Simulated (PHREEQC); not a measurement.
0.013 g of hydrous ferric oxide (600 m²/g; 0.2 weak and 0.005 strong sites per Fe, Dzombak-Morel constants, diffuse double layer) in 1 kg of water with 0.001 mol/kgw of an inert sodium salt and 1.2e-07 mol ZnSO4 and 5.1e-08 mol NaAsO2, at 25 °C; the pH is set by adding NaOH or the inert anion's acid. The system is closed to oxygen. No CO2 enters from the air. Nothing may precipitate in this run.

Base run: PHREEQC, ion-association model, wateq4f.dat. Each further column changes one thing. The table gives As sorbed (%).

| pH | base | no electrostatic term (-no_edl) | background salt from 0.001 to 0.0001 mol/kgw | oxide from 0.013 to 0.065 g/kgw | 6.1e-05 mol/kgw ZnCl2 added |
|---|---|---|---|---|---|
| 4 | 82.4 | 0.4 | 84.2 | [?] | [?] |
| 4.75 | 84.3 | 2.1 | 85.0 | 96.4 | 84.2 |
| 5.12 | 84.7 | 4.8 | 85.1 | 96.5 | 84.7 |
| 5.88 | 85.1 | 21.9 | 85.1 | 96.6 | 85.1 |
| 6.25 | 85.1 | 38.5 | 85.2 | 96.6 | 85.0 |
| 7 | 85.1 | [?] | 85.1 | 96.6 | 82.6 |
| 7.75 | 84.7 | [?] | 84.7 | 96.5 | 67.7 |
| 8.12 | 84.0 | 84.0 | 84.0 | 96.3 | 53.6 |
| 8.88 | 78.7 | 71.7 | 78.9 | 94.9 | [?] |
| 9.25 | 71.4 | 51.9 | 71.7 | 92.6 | [?] |
| 10 | 40.7 | 12.8 | 41.2 | 77.4 | 8.6 |

Fill in the missing entries.


- 4, oxide from 0.013 to 0.065 g/kgw: 95.9
- 4, 6.1e-05 mol/kgw ZnCl2 added: 82.1
- 7, no electrostatic term (-no_edl): 71.5
- 7.75, no electrostatic term (-no_edl): 83.6
- 8.88, 6.1e-05 mol/kgw ZnCl2 added: 30.9
- 9.25, 6.1e-05 mol/kgw ZnCl2 added: 22.8

 In at least one series the solution becomes supersaturated in solids that the run did not let form, among them Zn(OH)2-e.
